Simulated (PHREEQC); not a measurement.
PHREEQC input (ion-association model, wateq4f.dat):

```
SOLUTION 1
  temp 25
  units mol/kgw
  pH 7 charge
  S(6) 0.0034
  N(5) 0.00042
  Fe(3) 0.00014
  Cu(2) 0.0016
END
```

Output (species under 1e-12 mol/kgw left out):

```
Initial solution 1.

-----------------------------Solution composition------------------------------

	Elements           Molality       Moles

	Cu(2)             1.600e-03   1.600e-03
	Fe(3)             1.400e-04   1.400e-04
	N(5)              4.200e-04   4.200e-04
	S(6)              3.400e-03   3.400e-03

----------------------------Description of solution----------------------------

                                       pH  =   2.546      Charge balance
                                       pe  =   4.000
                        Activity of water  =   1.000
                 Ionic strength (mol/kgw)  =   9.725e-03
                       Mass of water (kg)  =   1.000e+00
                 Total alkalinity (eq/kg)  =  -3.880e-03
                       Temperature (°C)  =  25.00
                  Electrical balance (eq)  =   3.945e-15
 Percent error, 100*(Cat-|An|)/(Cat+|An|)  =   0.00
                               Iterations  =  11
                                  Total H  = 1.110161e+02
                                  Total O  = 5.552110e+01

----------------------------Distribution of species----------------------------

                                               Log       Log       Log    mole V
   Species          Molality    Activity  Molality  Activity     Gamma  cm³/mol

   H+              3.111e-03   2.844e-03    -2.507    -2.546    -0.039      0.00
   OH-             3.905e-12   3.519e-12   -11.408   -11.454    -0.045     (0)
   H2O             5.551e+01   9.999e-01     1.744    -0.000     0.000     18.07
Cu(2)         1.600e-03
   Cu+2            1.301e-03   8.827e-04    -2.886    -3.054    -0.168     (0)
   CuSO4           2.990e-04   2.997e-04    -3.524    -3.523     0.001     (0)
   CuOH+           3.438e-09   3.103e-09    -8.464    -8.508    -0.045     (0)
   Cu2(OH)2+2      6.337e-12   4.214e-12   -11.198   -11.375    -0.177     (0)
   Cu(OH)2         2.274e-12   2.279e-12   -11.643   -11.642     0.001     (0)
Fe(3)         1.400e-04
   FeSO4+          1.044e-04   9.451e-05    -3.981    -4.025    -0.043     (0)
   FeOH+2          1.753e-05   1.177e-05    -4.756    -4.929    -0.173     (0)
   Fe+3            1.162e-05   5.184e-06    -4.935    -5.285    -0.350     (0)
   Fe(SO4)2-       3.807e-06   3.438e-06    -5.419    -5.464    -0.044     (0)
   Fe(OH)2+        1.512e-06   1.370e-06    -5.821    -5.863    -0.043     (0)
   FeHSO4+2        1.082e-06   7.197e-07    -5.966    -6.143    -0.177     (0)
   Fe2(OH)2+4      1.906e-08   3.727e-09    -7.720    -8.429    -0.709     (0)
   Fe(OH)3         6.190e-11   6.204e-11   -10.208   -10.207     0.001     (0)
   Fe3(OH)4+5      1.366e-11   1.067e-12   -10.865   -11.972    -1.107     (0)
N(5)          4.200e-04
   NO3-            4.200e-04   3.779e-04    -3.377    -3.423    -0.046     (0)
S(6)          3.400e-03
   SO4-2           2.479e-03   1.663e-03    -2.606    -2.779    -0.174     (0)
   HSO4-           5.086e-04   4.597e-04    -3.294    -3.337    -0.044     (0)
   CuSO4           2.990e-04   2.997e-04    -3.524    -3.523     0.001     (0)
   FeSO4+          1.044e-04   9.451e-05    -3.981    -4.025    -0.043     (0)
   Fe(SO4)2-       3.807e-06   3.438e-06    -5.419    -5.464    -0.044     (0)
   FeHSO4+2        1.082e-06   7.197e-07    -5.966    -6.143    -0.177     (0)

------------------------------Saturation indices-------------------------------

  Phase               SI** log IAP   log K(298 K,   1 atm)

  Antlerite       -10.05     -1.76    8.29  Cu3(OH)4SO4
  Brochantite     -15.06      0.28   15.34  Cu4(OH)6SO4
  Chalcanthite     -3.19     -5.83   -2.64  CuSO4:5H2O
  Cu(OH)2          -6.60      2.04    8.64  Cu(OH)2
  Cu2(OH)3NO3     -11.13     -1.89    9.24  Cu2(OH)3NO3
  CuOCuSO4        -15.33     -3.80   11.53  CuO:CuSO4
  CuSO4            -8.84     -5.83    3.01  CuSO4
  Fe(OH)3(a)       -2.54      2.35    4.89  Fe(OH)3
  Goethite          3.35      2.35   -1.00  FeOOH
  H2(g)           -13.09    -16.24   -3.15  H2
  H2O(g)           -1.51     -0.00    1.51  H2O
  Hematite          8.71      4.71   -4.01  Fe2O3
  JarositeH        -3.29     -8.68   -5.39  (H3O)Fe3(SO4)2(OH)6
  Langite         -16.51      0.28   16.79  Cu4(OH)6SO4:H2O
  Maghemite        -1.68      4.71    6.39  Fe2O3
  O2(g)           -57.00    -59.90   -2.89  O2
  Tenorite         -5.58      2.04    7.62  CuO

**For a gas, SI = log10(fugacity). Fugacity = pressure * phi / 1 atm.
  For ideal gases, phi = 1.
```

This is a speciation only: nothing precipitates in the calculation. The solution is supersaturated, for example in Hematite (slow to form), Goethite (slow to form), so a real one may precipitate; this is no full list. Rows of some solids may be left out of the saturation table. The pe isn't typed and stays at its default of 4, so the indices of metals, sulfur and redox gases mean little.
